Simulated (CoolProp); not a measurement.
A single-stage vapour-compression cycle with the fluid: evaporating at 223.15 K (dew point), condensing at 247.15 K (bubble point), superheat 10 K, subcooling 2 K, compressor efficiency 0.6, no pressure losses. The same conditions are run with several fluids, on thermodynamics alone (safety and materials aside).

Computed with CoolProp (reference Helmholtz-energy equation of state of each fluid (R142b: Lemmon 2006; propane: Lemmon 2009; R1234yf: Lemmon 2022; CH2F2 (R32): Tillner-Roth 1997; ammonia: Gao 2020; isobutane: Bücker 2006)).

```csv
fluid,cooling COP,pressure ratio,discharge temperature (K),refrigerating effect (kJ/kg),volumetric capacity (kJ/m³)
R142b,5.17,3.60,___,226,159
propane,5.13,2.78,286.6,398,655
R1234yf,5.15,3.16,___,173,386
CH2F2 (R32),4.93,___,322.7,353,___
ammonia,4.85,3.54,364.3,1340,486
isobutane,5.20,3.33,281.4,364,185
```

### Question
Fill in the missing entries.

### Answer

- R142b, discharge temperature (K): 291.2
- R1234yf, discharge temperature (K): 276.3
- CH2F2 (R32), pressure ratio: 2.92
- CH2F2 (R32), volumetric capacity (kJ/m³): 1080
